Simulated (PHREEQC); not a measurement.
PHREEQC input (ion-association model, wateq4f.dat):

```
SOLUTION 1
  temp 35
  units mmol/kgw
  pH 7 charge
  N(5) 3
  Cl 15.8
  Ca 7.9
END
```

Output:

```
Initial solution 1.

-----------------------------Solution composition------------------------------

	Elements           Molality       Moles

	Ca                7.900e-03   7.900e-03
	Cl                1.580e-02   1.580e-02
	N(5)              3.000e-03   3.000e-03

----------------------------Description of solution----------------------------

                                       pH  =   2.580      Charge balance
                                       pe  =   4.000
                        Activity of water  =   0.999
                 Ionic strength (mol/kgw)  =   2.670e-02
                       Mass of water (kg)  =   1.000e+00
                 Total alkalinity (eq/kg)  =  -3.000e-03
                       Temperature (°C)  =  35.00
                  Electrical balance (eq)  =   1.862e-11
 Percent error, 100*(Cat-|An|)/(Cat+|An|)  =   0.00
                               Iterations  =   7
                                  Total H  = 1.110154e+02
                                  Total O  = 5.551522e+01

----------------------------Distribution of species----------------------------

                                               Log       Log       Log    mole V
   Species          Molality    Activity  Molality  Activity     Gamma  cm³/mol

   H+              3.000e-03   2.630e-03    -2.523    -2.580    -0.057      0.00
   OH-             9.197e-12   7.803e-12   -11.036   -11.108    -0.071     (0)
   H2O             5.551e+01   9.995e-01     1.744    -0.000     0.000     18.12
Ca            7.900e-03
   Ca+2            7.900e-03   4.313e-03    -2.102    -2.365    -0.263     (0)
   CaOH+           3.152e-13   2.720e-13   -12.501   -12.565    -0.064     (0)
Cl            1.580e-02
   Cl-             1.580e-02   1.342e-02    -1.801    -1.872    -0.071     (0)
H(0)          8.842e-17
   H2              4.421e-17   4.448e-17   -16.354   -16.352     0.003     (0)
N(5)          3.000e-03
   NO3-            3.000e-03   2.536e-03    -2.523    -2.596    -0.073     (0)
O(0)          0.000e+00
   O2              0.000e+00   0.000e+00   -56.557   -56.554     0.003     (0)

------------------------------Saturation indices-------------------------------

  Phase               SI** log IAP   log K(308 K,   1 atm)

  H2(g)           -13.16    -16.35   -3.19  H2
  H2O(g)           -1.26     -0.00    1.26  H2O
  O2(g)           -53.60    -56.55   -2.96  O2
  Portlandite     -19.27      2.79   22.06  Ca(OH)2

**For a gas, SI = log10(fugacity). Fugacity = pressure * phi / 1 atm.
  For ideal gases, phi = 1.
```

No solid was allowed to form. Species that the database lacks are ignored. Rows of some solids may be left out of the saturation table. The pe isn't typed and stays at its default of 4, so the indices of metals, sulfur and redox gases mean little. Solids whose constants lack an enthalpy keep their 25 °C log K in the table.
